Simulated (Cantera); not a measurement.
Cantera run:

```python
import numpy as np
import cantera as ct

gas_names = """
    Hg NO2 NO
""".split()
cond_names = """
    HgO(s)
""".split()


# ... load() reads the species with a 1 bar reference pressure and builds the phases ...
species = {s.name: s for s in load("nasa_gas.yaml", gas_names) + load("nasa_condensed.yaml", cond_names)}
# Each term lists the table entries of one substance; the one whose range holds T is used.
reactions = {
    'Hg(g) + NO2(g) = NO(g) + HgO':
        [(-1, ['Hg']), (-1, ['NO2']), (1, ['NO']), (1, ['HgO(s)'])],
}


def pick(names, T):
    return next(species[n] for n in names if species[n].thermo.min_temp <= T <= species[n].thermo.max_temp)


results = []
for label, terms in reactions.items():
    print(label)
    print("     T/K   dH/kJ  dS/(J/K)   dG/kJ   log10 K")
    for T in [300, 923, 948, 973, 998]:
        used = [(nu, pick(names, T)) for nu, names in terms]
        dH = sum(nu * s.thermo.h(T) for nu, s in used) / 1e6
        dS = sum(nu * s.thermo.s(T) for nu, s in used) / 1e3
        dG = dH - T * dS / 1e3
        logK = -dG * 1e6 / (ct.gas_constant * T * np.log(10))
        results.append((label, T, dH, dS, dG, logK, [s.name for _, s in used]))
        print(f"{T:8g} {dH:8.1f} {dS:8.1f} {dG:8.1f} {logK:8.2f}")
```

It prints:

```
Hg(g) + NO2(g) = NO(g) + HgO
     T/K   dH/kJ  dS/(J/K)   dG/kJ   log10 K
     300    -95.1   -134.0    -54.9     9.55
     923    -83.8   -114.0     21.5    -1.21
     948    -83.3   -113.5     24.3    -1.34
     973    -82.8   -113.0     27.1    -1.46
     998    -82.3   -112.5     29.9    -1.57
```

Standard-state values (1 bar) from the NASA 1993 polynomials, evaluated with Cantera. Condensed species are held in their standard states even where they would react or evaporate.
